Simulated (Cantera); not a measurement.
Source: NASA polynomial tables (part measured, part estimated), evaluated in Cantera. Values are per mole of reaction as written; species without (g) are pure solids or liquids, kept so even where they would boil at 1 bar. VN, VO: taken at fixed stoichiometry.

3 VO2(g) + VN = 4 VO + NO2(g)

| T (K) | ΔH° (kJ) | ΔS° (J/K) | ΔG° (kJ) | log10 K | condensed phases |
|---|---|---|---|---|---|
| 300 | -777.8 | -436.3 | -646.9 | 112.63 | VN(s), VO(s) |
| 973 | -738.2 | -369.5 | -378.7 | 20.33 | VN(s), VO(s) |
| 1123 | … | … | … | … | VN(s), VO(s) |
| 1273 | -714.1 | -348.0 | -271.1 | 11.12 | VN(s), VO(s) |
| 1423 | -700.3 | -337.7 | -219.7 | 8.06 | VN(s), VO(s) |
| 1573 | … | … | … | … | VN(s), VO(s) |
| 1723 | -669.3 | -318.1 | -121.3 | 3.68 | VN(s), VO(s) |
| 1873 | -652.2 | -308.5 | -74.3 | 2.07 | VN(s), VO(s) |
| 2023 | -633.8 | -299.1 | -28.8 | 0.74 | VN(s), VO(s) |
| 2173 | … | … | … | … | VN(s), VO(l) |

Task: Some entries are withheld; supply them.

Result: 
- 1123, ΔH° (kJ): -726.7
- 1123, ΔS° (J/K): -358.5
- 1123, ΔG° (kJ): -324.1
- 1123, log10 K: 15.07
- 1573, ΔH° (kJ): -685.4
- 1573, ΔS° (J/K): -327.8
- 1573, ΔG° (kJ): -169.8
- 1573, log10 K: 5.64
- 2173, ΔH° (kJ): -403.3
- 2173, ΔS° (J/K): -187.4
- 2173, ΔG° (kJ): 4.0
- 2173, log10 K: -0.10
